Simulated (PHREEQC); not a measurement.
PHREEQC input (ion-association model, phreeqc.dat):

```
SOLUTION 1
  temp 25
  units mol/kgw
  pH 7 charge
  Cl 0.162851
  Cu(2) 0.078
  Na 0.0068
END
```

Output:

```
Initial solution 1.

-----------------------------Solution composition------------------------------

	Elements           Molality       Moles

	Cl                1.629e-01   1.629e-01
	Cu(2)             7.800e-02   7.800e-02
	Na                6.800e-03   6.800e-03

----------------------------Description of solution----------------------------

                                       pH  =   4.169      Charge balance
                                       pe  =   4.000
    Specific Conductance (µS/cm,  25°C)  = 14016
                        Density (g/cm³)  =   1.00681
                               Volume (L)  =   1.00405
                        Activity of water  =   0.996
                 Ionic strength (mol/kgw)  =   2.219e-01
                       Mass of water (kg)  =   1.000e+00
                 Total alkalinity (eq/kg)  =  -5.100e-05
                       Temperature (°C)  =  25.00
                  Electrical balance (eq)  =   9.556e-16
 Percent error, 100*(Cat-|An|)/(Cat+|An|)  =   0.00
                               Iterations  =   9
                                  Total H  = 1.110126e+02
                                  Total O  = 5.550625e+01

----------------------------Distribution of species----------------------------

                                               Log       Log       Log    mole V
   Species          Molality    Activity  Molality  Activity     Gamma  cm³/mol

   H+              8.532e-05   6.771e-05    -4.069    -4.169    -0.100      0.00
   OH-             2.132e-10   1.489e-10    -9.671    -9.827    -0.156     -3.45
   H2O             5.551e+01   9.960e-01     1.744    -0.002     0.000     18.07
Cl            1.629e-01
   Cl-             1.532e-01   1.084e-01    -0.815    -0.965    -0.150     18.48
   CuCl+           8.953e-03   6.362e-03    -2.048    -2.196    -0.148      1.18
   CuCl2           3.520e-04   3.705e-04    -3.453    -3.431     0.022     31.02
   CuCl3-          2.006e-07   1.425e-07    -6.698    -6.846    -0.148     (0)
   CuCl4-2         2.697e-10   7.746e-11    -9.569   -10.111    -0.542     (0)
Cu(2)         7.800e-02
   Cu+2            6.866e-02   2.180e-02    -1.163    -1.662    -0.498    -25.72
   CuCl+           8.953e-03   6.362e-03    -2.048    -2.196    -0.148      1.18
   CuCl2           3.520e-04   3.705e-04    -3.453    -3.431     0.022     31.02
   Cu2(OH)2+2      1.481e-05   4.498e-06    -4.829    -5.347    -0.517     (0)
   CuOH+           4.512e-06   3.206e-06    -5.346    -5.494    -0.148     (0)
   CuCl3-          2.006e-07   1.425e-07    -6.698    -6.846    -0.148     (0)
   Cu(OH)2         9.363e-08   9.854e-08    -7.029    -7.006     0.022     (0)
   CuCl4-2         2.697e-10   7.746e-11    -9.569   -10.111    -0.542     (0)
   Cu(OH)3-        1.176e-16   8.734e-17   -15.929   -16.059    -0.129     (0)
   Cu(OH)4-2       8.439e-25   2.564e-25   -24.074   -24.591    -0.517     (0)
H(0)          6.167e-20
   H2              3.084e-20   3.245e-20   -19.511   -19.489     0.022     28.61
Na            6.800e-03
   Na+             6.800e-03   5.052e-03    -2.167    -2.297    -0.129     -0.90
   NaOH            7.147e-23   7.521e-23   -22.146   -22.124     0.022     (0)
O(0)          0.000e+00
   O2              0.000e+00   0.000e+00   -53.428   -53.406     0.022     30.40

------------------------------Saturation indices-------------------------------

  Phase               SI** log IAP   log K(298 K,   1 atm)

  H2(g)           -16.39    -19.49   -3.10  H2
  H2O(g)           -1.50     -0.00    1.50  H2O
  Halite           -4.83     -3.26    1.57  NaCl
  O2(g)           -50.51    -53.41   -2.89  O2

**For a gas, SI = log10(fugacity). Fugacity = pressure * phi / 1 atm.
  For ideal gases, phi = 1.
```

This is a speciation only: nothing precipitates in the calculation. Rows of some solids may be left out of the saturation table. The pe isn't typed and stays at its default of 4, so the indices of metals, sulfur and redox gases mean little. The printed conductance leaves out ions that have no diffusion coefficient in the database.
